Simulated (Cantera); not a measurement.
Input (Python, Cantera) and output of one run.

```python
import numpy as np
import cantera as ct

gas_names = """
    C CCL CCLF3 CCL2 CCL2F2 CCL3 CCL3F CCL4 CF CF2 CF3 CF4 CH CHCL CHCLF2 CHCL2F CHCL3 CHF3 CH2 CH2CLF
    CH2CL2 CH2F2 CH3 CH3CL CH3F CH4 C2 C2CL2 C2CL4 C2CL6 C2F2 C2F4 C2H C2HCL C2HF C2H2,acetylene
    C2H2,vinylidene C2H3,vinyl C2H4 C2H5 C2H6 C3 C3H3,propargyl C3H4,allene C3H4,propyne C3H4,cyclo-
    C3H5,allyl C3H6,propylene C3H6,cyclo- C3H7,n-propyl C3H7,i-propyl C3H8 C4 C4H2 C4H4,1,3-cyclo-
    C4H6,butadiene C4H6,2-butyne C4H6,cyclo- C4H8,1-butene C4H8,cis2-buten C4H8,tr2-butene
    C4H8,isobutene C4H8,cyclo- C4H9,n-butyl C4H9,i-butyl C4H9,s-butyl C4H9,t-butyl C4H10,isobutane
    C4H10,n-butane C5 C5H6,1,3cyclo- C5H8,cyclo- C5H10,1-pentene C5H10,cyclo- C5H11,pentyl
    C5H11,t-pentyl C5H12,n-pentane C5H12,i-pentane CH3C(CH3)2CH3 C6H2 C6H5,phenyl C6H6 C6H10,cyclo-
    C6H12,1-hexene C6H12,cyclo- C6H13,n-hexyl C7H7,benzyl C7H8 C7H14,1-heptene C7H15,n-heptyl
    C7H16,n-heptane C8H8,styrene C8H10,ethylbenz C8H16,1-octene C8H17,n-octyl C8H18,isooctane
    C8H18,n-octane C9H19,n-nonyl C10H8,naphthale C10H21,n-decyl C12H9,o-bipheny C12H10,bipheny CL CLF
    CLF3 CL2 F F2 H HCL HF H2 H2F2 H3F3 H4F4 H5F5 H6F6 H7F7 Si SiC SiC2 SiC4H12 SiCL SiCL2 SiCL3 SiCL4
    SiF SiF2 SiF3 SiF4 SiH SiHCL3 SiHF3 SiH2 SiH2CL2 SiH2F2 SiH3 SiH3CL SiH3F SiH4 Si2 Si2C Si3
""".split()
cond_names = """
    C(gr) C6H6(L) C7H8(L) C8H18(L),n-octa Si(cr) Si(L) SiC(b)
""".split()


def load(file, names, dense=False):
    # The tables refer to 1 bar. Condensed volumes are neglected.
    table = {s.name: s for s in ct.Species.list_from_file(file)}
    out = []
    for n in names:
        d = dict(table[n].input_data)
        d["thermo"] = dict(d["thermo"], **{"reference-pressure": 1e5})
        if dense:
            d["equation-of-state"] = {"model": "constant-volume", "density": "1e6 g/cm^3"}
        out.append(ct.Species.from_dict(d))
    return out


gas = ct.Solution(thermo="ideal-gas", species=load("nasa_gas.yaml", gas_names))
cond = {s.name: ct.Solution(thermo="fixed-stoichiometry", species=[s], name=s.name)
        for s in load("nasa_condensed.yaml", cond_names, dense=True)}
atoms = {
    'CF4': {'C': 1, 'F': 4},
    'HCl': {'H': 1, 'CL': 1},
    'Si': {'Si': 1},
}
top_T = {'C(gr)': 4500, 'SiC(b)': 3050}  # K; cautious upper limits of use, not melting points


def equilibrate(T, P, feed):
    n = {}
    for name, mol in feed.items():
        for a, k in atoms[name].items():
            n[a] = n.get(a, 0.0) + k * mol
    gas.TPX = T, P, n
    mass = sum(n.values()) * gas.mean_molecular_weight
    gas.equilibrate("TP")
    valid = [c for c in cond.values() if c.min_temp <= T <= top_T.get(c.name, c.max_temp)]
    mix = ct.Mixture([(gas, mass / gas.mean_molecular_weight)] + [(c, 0.0) for c in valid])
    mix.T, mix.P = T, P
    mix.equilibrate("TP", solver="vcs", rtol=1e-11, max_steps=5000)
    return mix


results = []
T = 1323  # K
P = 13332.2  # Pa
for m in [0.031, 0.038, 0.047, 0.057, 0.07, 0.085, 0.1, 0.13, 0.15]:
    feed = {'CF4': 1, 'HCl': m, 'Si': 1.5}  # mol
    mix = equilibrate(T, P, feed)
    results.append((T, P, feed, dict(zip(mix.species_names, mix.species_moles))))
    x = sorted(zip(gas.X, gas.species_names), reverse=True)
    print(f"T = {T:g} K  P = {P:g} Pa  n(HCl) = {m:g} mol  gas = {mix.phase_moles(0):.4g} mol")
    print("   x: " + "  ".join(f"{s} {v:.3e}" for v, s in x if v > 1e-05))
    print("   condensed (mol): " + ("  ".join(f"{mix.phase(i).name} {mix.phase_moles(i):.4g}"
          for i in range(1, mix.n_phases) if mix.phase_moles(i) > 1e-12) or "none"))
```

It prints:

```
T = 1323 K  P = 13332.2 Pa  n(HCl) = 0.031 mol  gas = 1.031 mol
   x: SiF4 9.625e-01  HCL 1.814e-02  SiF3 9.093e-03  H2 5.104e-03  SiCL4 2.295e-03  SiHF3 1.243e-03  SiCL2 5.867e-04  SiCL3 4.962e-04  HF 4.577e-04  SiF2 6.948e-05  SiHCL3 3.276e-05
   condensed (mol): C(gr) 0.5061  SiC(b) 0.4939
T = 1323 K  P = 13332.2 Pa  n(HCl) = 0.038 mol  gas = 1.037 mol
   x: SiF4 9.565e-01  HCL 2.172e-02  SiF3 9.050e-03  H2 6.487e-03  SiCL4 2.922e-03  SiHF3 1.395e-03  SiCL2 6.619e-04  SiCL3 5.947e-04  HF 5.152e-04  SiF2 6.927e-05  SiHCL3 4.427e-05
   condensed (mol): C(gr) 0.507  SiC(b) 0.493
T = 1323 K  P = 13332.2 Pa  n(HCl) = 0.047 mol  gas = 1.045 mol
   x: SiF4 9.490e-01  HCL 2.616e-02  SiF3 8.997e-03  H2 8.306e-03  SiCL4 3.749e-03  SiHF3 1.569e-03  SiCL2 7.497e-04  SiCL3 7.168e-04  HF 5.819e-04  SiF2 6.899e-05  SiHCL3 6.038e-05
   condensed (mol): C(gr) 0.5082  SiC(b) 0.4918
T = 1323 K  P = 13332.2 Pa  n(HCl) = 0.057 mol  gas = 1.054 mol
   x: SiF4 9.409e-01  HCL 3.090e-02  H2 1.036e-02  SiF3 8.939e-03  SiCL4 4.686e-03  SiHF3 1.741e-03  SiCL3 8.474e-04  SiCL2 8.382e-04  HF 6.486e-04  SiHCL3 7.974e-05  SiF2 6.870e-05
   condensed (mol): C(gr) 0.5095  SiC(b) 0.4905
T = 1323 K  P = 13332.2 Pa  n(HCl) = 0.07 mol  gas = 1.065 mol
   x: SiF4 9.305e-01  HCL 3.679e-02  H2 1.307e-02  SiF3 8.865e-03  SiCL4 5.922e-03  SiHF3 1.939e-03  SiCL3 1.010e-03  SiCL2 9.424e-04  HF 7.264e-04  SiHCL3 1.068e-04  SiF2 6.832e-05
   condensed (mol): C(gr) 0.5112  SiC(b) 0.4888
T = 1323 K  P = 13332.2 Pa  n(HCl) = 0.085 mol  gas = 1.078 mol
   x: SiF4 9.189e-01  HCL 4.328e-02  H2 1.623e-02  SiF3 8.782e-03  SiCL4 7.363e-03  SiHF3 2.140e-03  SiCL3 1.189e-03  SiCL2 1.051e-03  HF 8.067e-04  SiHCL3 1.400e-04  SiF2 6.789e-05
   condensed (mol): C(gr) 0.5133  SiC(b) 0.4867
T = 1323 K  P = 13332.2 Pa  n(HCl) = 0.1 mol  gas = 1.091 mol
   x: SiF4 9.077e-01  HCL 4.947e-02  H2 1.938e-02  SiCL4 8.809e-03  SiF3 8.701e-03  SiHF3 2.318e-03  SiCL3 1.361e-03  SiCL2 1.149e-03  HF 8.790e-04  SiHCL3 1.751e-04  SiF2 6.747e-05
   condensed (mol): C(gr) 0.5154  SiC(b) 0.4846
T = 1323 K  P = 13332.2 Pa  n(HCl) = 0.13 mol  gas = 1.118 mol
   x: SiF4 8.860e-01  HCL 6.110e-02  H2 2.566e-02  SiCL4 1.169e-02  SiF3 8.545e-03  SiHF3 2.619e-03  SiCL3 1.682e-03  SiCL2 1.324e-03  HF 1.005e-03  SiHCL3 2.491e-04  SiF2 6.666e-05
   condensed (mol): C(gr) 0.5196  SiC(b) 0.4804
T = 1323 K  P = 13332.2 Pa  n(HCl) = 0.15 mol  gas = 1.135 mol
   x: SiF4 8.722e-01  HCL 6.837e-02  H2 2.980e-02  SiCL4 1.359e-02  SiF3 8.445e-03  SiHF3 2.789e-03  SiCL3 1.883e-03  SiCL2 1.428e-03  HF 1.079e-03  SiHCL3 3.005e-04  SiF2 6.614e-05
   condensed (mol): C(gr) 0.5224  SiC(b) 0.4775
```

Equilibrium computed with Cantera from the NASA thermochemical tables; the gas is ideal and each condensed phase is pure. The tables' values for SiF3, SiCl3, SiF2 are old estimates; treat these amounts as uncertain.
